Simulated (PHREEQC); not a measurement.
PHREEQC input (ion-association model, phreeqc.dat):

```
SOLUTION 1
  temp 20
  units mmol/kgw
  pH 7 charge
  N(5) 7.1
  Si 0.21
  C(4) 7.5
END
```

Output (species under 1e-12 mol/kgw left out):

```
Initial solution 1.

-----------------------------Solution composition------------------------------

	Elements           Molality       Moles

	C(4)              7.500e-03   7.500e-03
	N(5)              7.100e-03   7.100e-03
	Si                2.100e-04   2.100e-04

----------------------------Description of solution----------------------------

                                       pH  =   2.183      Charge balance
                                       pe  =   4.000
    Specific Conductance (µS/cm,  20°C)  = 2500
                        Density (g/cm³)  =   0.99853
                               Volume (L)  =   1.00227
                        Activity of water  =   1.000
                 Ionic strength (mol/kgw)  =   7.101e-03
                       Mass of water (kg)  =   1.000e+00
                 Total alkalinity (eq/kg)  =  -7.100e-03
                       Total CO2 (mol/kg)  =   7.500e-03
                       Temperature (°C)  =  20.00
                  Electrical balance (eq)  =   2.799e-11
 Percent error, 100*(Cat-|An|)/(Cat+|An|)  =   0.00
                               Iterations  =   8
                                  Total H  = 1.110204e+02
                                  Total O  = 5.554336e+01

----------------------------Distribution of species----------------------------

                                               Log       Log       Log    mole V
   Species          Molality    Activity  Molality  Activity     Gamma  cm³/mol

   H+              7.101e-03   6.564e-03    -2.149    -2.183    -0.034      0.00
   OH-             1.140e-12   1.043e-12   -11.943   -11.982    -0.039     -4.27
   H2O             5.551e+01   9.996e-01     1.744    -0.000     0.000     18.05
C(4)          7.500e-03
   CO2             7.498e-03   7.510e-03    -2.125    -2.124     0.001     34.19
   (CO2)2          8.721e-07   8.735e-07    -6.059    -6.059     0.001     68.37
   HCO3-           5.171e-07   4.747e-07    -6.286    -6.324    -0.037     24.34
N(5)          7.100e-03
   NO3-            7.100e-03   6.485e-03    -2.149    -2.188    -0.039     29.02
Si            2.100e-04
   H4SiO4          2.100e-04   2.103e-04    -3.678    -3.677     0.001     52.53
   H3SiO4-         4.313e-12   3.948e-12   -11.365   -11.404    -0.038     27.88

------------------------------Saturation indices-------------------------------

  Phase               SI** log IAP   log K(293 K,   1 atm)

  Chalcedony       -0.07     -3.68   -3.61  SiO2
  CO2(g)           -0.72     -2.12   -1.41  CO2
  H2(g)           -12.41    -15.49   -3.09  H2
  H2O(g)           -1.63     -0.00    1.63  H2O
  O2(g)           -60.18    -63.03   -2.85  O2
  Quartz            0.38     -3.68   -4.06  SiO2
  SiO2(a)          -0.92     -3.68   -2.75  SiO2

**For a gas, SI = log10(fugacity). Fugacity = pressure * phi / 1 atm.
  For ideal gases, phi = 1.
```

No solid was allowed to form. The solution is supersaturated, for example in Quartz (slow to form), so a real one may precipitate; this is no full list. Species that the database lacks are ignored. Rows of some solids may be left out of the saturation table. The pe isn't typed and stays at its default of 4, so the indices of metals, sulfur and redox gases mean little.
